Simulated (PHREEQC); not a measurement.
Predominance of Cd at 25 °C: total Cd 3e-06 mol/kgw, Cl 0.022, in an inert sodium salt; pH is set by adding NaOH or an inert acid, and the ionic strength runs from 0.067 to 0.60 mol/kgw over the map. No CO2 enters from the air. The second axis is log10 of total C(4) in mol/kgw; Cd is present as Cd, under 0.21 atm of O2. The run lets Cd(OH)2, Otavite, CdOHCl precipitate or redissolve, and no other solid.  Each point names the form that holds most of the Cd.

Equilibrium calculation in PHREEQC: ion-association model, wateq4f.dat.

```
log total C(4) | pH from 4 to 13 in steps of 0.56
    -1 | 11112222222222333
 -1.42 | 11111222222222333
 -1.83 | 11111222222222333
 -2.25 | 11111122222222333
 -2.67 | 11111112222223333
 -3.08 | 11111112222223333
  -3.5 | 11111111222223333
 -3.92 | 11111111122233333
 -4.33 | 11111111112233333
 -4.75 | 11111111114433333
 -5.17 | 11111111114433333
 -5.58 | 11111111114433333
    -6 | 11111111114433333
```

Key: 1 = Cd+2, 2 = Otavite (solid), 3 = Cd(OH)2 (solid), 4 = CdOHCl (solid).

Phases and species missing from the database can't appear, and slow reactions may keep a real system off this map.
